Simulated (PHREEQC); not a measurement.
PHREEQC input (ion-association model, wateq4f.dat):

```
SOLUTION 1
  temp 25
  units mmol/kgw
  pH 7 charge
  F 49.8
  Si 2.3
  N(5) 32
END
```

Output (species under 1e-12 mol/kgw left out):

```
Initial solution 1.

-----------------------------Solution composition------------------------------

	Elements           Molality       Moles

	F                 4.980e-02   4.980e-02
	N(5)              3.200e-02   3.200e-02
	Si                2.300e-03   2.300e-03

----------------------------Description of solution----------------------------

                                       pH  =   1.491      Charge balance
                                       pe  =   4.000
                        Activity of water  =   0.998
                 Ionic strength (mol/kgw)  =   3.975e-02
                       Mass of water (kg)  =   1.000e+00
                 Total alkalinity (eq/kg)  =  -8.180e-02
                       Temperature (°C)  =  25.00
                  Electrical balance (eq)  =  -7.108e-14
 Percent error, 100*(Cat-|An|)/(Cat+|An|)  =  -0.00
                               Iterations  =  12
                                  Total H  = 1.110850e+02
                                  Total O  = 5.560222e+01

----------------------------Distribution of species----------------------------

                                               Log       Log       Log    mole V
   Species          Molality    Activity  Molality  Activity     Gamma  cm³/mol

   H+              3.745e-02   3.232e-02    -1.427    -1.491    -0.064      0.00
   H2O             5.551e+01   9.982e-01     1.744    -0.001     0.000     18.07
F             4.980e-02
   HF              3.025e-02   3.053e-02    -1.519    -1.515     0.004     (0)
   H2F2            2.406e-03   2.428e-03    -2.619    -2.615     0.004     (0)
   SiF6-2          2.300e-03   1.136e-03    -2.638    -2.945    -0.306     (0)
   F-              7.619e-04   6.297e-04    -3.118    -3.201    -0.083     (0)
   HF2-            8.924e-05   7.376e-05    -4.049    -4.132    -0.083     (0)
N(5)          3.200e-02
   NO3-            3.200e-02   2.631e-02    -1.495    -1.580    -0.085     (0)
Si            2.300e-03
   SiF6-2          2.300e-03   1.136e-03    -2.638    -2.945    -0.306     (0)
   H4SiO4          1.085e-08   1.095e-08    -7.965    -7.961     0.004     (0)

------------------------------Saturation indices-------------------------------

  Phase               SI** log IAP   log K(298 K,   1 atm)

  Chalcedony       -4.41     -7.96   -3.55  SiO2
  Cristobalite     -4.37     -7.96   -3.59  SiO2
  H2(g)           -10.98    -14.13   -3.15  H2
  H2O(g)           -1.51     -0.00    1.51  H2O
  O2(g)           -61.23    -64.12   -2.89  O2
  Quartz           -3.98     -7.96   -3.98  SiO2
  Silicagel        -4.94     -7.96   -3.02  SiO2
  SiO2(a)          -5.25     -7.96   -2.71  SiO2

**For a gas, SI = log10(fugacity). Fugacity = pressure * phi / 1 atm.
  For ideal gases, phi = 1.
```

This is a speciation only: nothing precipitates in the calculation. wateq4f.dat counts part of the HF as a dimer, H2F2, which phreeqc.dat doesn't know; its constant is uncertain. SiF6-2 is the database's only silicon fluoride. Rows of some solids may be left out of the saturation table. The pe isn't typed and stays at its default of 4, so the indices of metals, sulfur and redox gases mean little.
